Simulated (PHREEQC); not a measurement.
PHREEQC input (Pitzer model, pitzer.dat):

```
SOLUTION 1
  temp 25
  units mol/kgw
  pH 7 charge
  Cl 3.3
  Mg 0.77
  Ba 0.88
  C(4) 1 CO2(g) -3.5
END
```

Output:

```
Initial solution 1.

-----------------------------Solution composition------------------------------

	Elements           Molality       Moles

	Ba                8.800e-01   8.800e-01
	C(4)              1.149e-05   1.149e-05  Equilibrium with CO2(g)
	Cl                3.300e+00   3.300e+00
	Mg                7.700e-01   7.700e-01

----------------------------Description of solution----------------------------

                                       pH  =   5.186      Charge balance
                                       pe  =   4.000
    Specific Conductance (µS/cm,  25°C)  = 117562
                        Density (g/cm³)  =   1.19838
                               Volume (L)  =   1.04855
                        Activity of water  =   0.902
                 Ionic strength (mol/kgw)  =   4.950e+00
                       Mass of water (kg)  =   1.000e+00
                 Total alkalinity (eq/kg)  =  -2.027e-15
                       Total CO2 (mol/kg)  =   1.149e-05
                       Temperature (°C)  =  25.00
                  Electrical balance (eq)  =   1.041e-08
 Percent error, 100*(Cat-|An|)/(Cat+|An|)  =   0.00
                               Iterations  =  26
                         Gamma iterations  =   6
                      Osmotic coefficient  =   1.15710
                         Density of water  =   0.99704
                                  Total H  = 1.110124e+02
                                  Total O  = 5.550624e+01

----------------------------Distribution of species----------------------------

                                                    MacInnes  MacInnes
                                MacInnes       Log       Log       Log    mole V
   Species          Molality    Activity  Molality  Activity     Gamma  cm³/mol

   H+              3.313e-06   6.522e-06    -5.480    -5.186     0.294      0.00
   OH-             9.293e-09   1.400e-09    -8.032    -8.854    -0.822      3.36
   H2O             5.551e+01   9.020e-01     1.744    -0.045     0.000     18.07
Ba            8.800e-01
   Ba+2            8.800e-01   4.096e-01    -0.056    -0.388    -0.332     -6.98
C(4)          1.149e-05
   CO2             8.390e-06   1.076e-05    -5.076    -4.968     0.108     34.43
   HCO3-           3.087e-06   6.780e-07    -5.510    -6.169    -0.658     35.01
   CO3-2           5.629e-09   4.760e-12    -8.250   -11.322    -3.073      7.32
   MgCO3           2.614e-09   2.614e-09    -8.583    -8.583     0.000    -17.09
Cl            3.300e+00
   Cl-             3.300e+00   1.953e+00     0.519     0.291    -0.228     19.93
Mg            7.700e-01
   Mg+2            7.700e-01   6.480e-01    -0.114    -0.188    -0.075    -18.23
   MgOH+           2.008e-07   1.391e-07    -6.697    -6.857    -0.159     (0)
   MgCO3           2.614e-09   2.614e-09    -8.583    -8.583     0.000    -17.09

------------------------------Saturation indices-------------------------------

  Phase               SI** log IAP   log K(298 K,   1 atm)

  Bischofite       -4.47      0.12    4.59  MgCl2:6H2O
  Brucite          -7.02    -17.90  -10.88  Mg(OH)2
  CO2(g)           -3.50     -4.97   -1.47  CO2	 Pressure   0.0 atm, phi 1.000
  H2O(g)           -1.55     -0.04    1.50  H2O
  Magnesite        -3.68    -11.51   -7.83  MgCO3
  MgCl2_2H2O      -14.25      0.30   14.56  MgCl2:2H2O
  MgCl2_4H2O       -6.76      0.21    6.98  MgCl2:4H2O

**For a gas, SI = log10(fugacity). Fugacity = pressure * phi / 1 atm.
  For ideal gases, phi = 1.
```

Precipitation was switched off in this run. In brines, pH and single-ion activities rest on the MacInnes convention. Rows of some solids may be left out of the saturation table. The pe isn't typed and stays at its default of 4, so the indices of metals, sulfur and redox gases mean little.
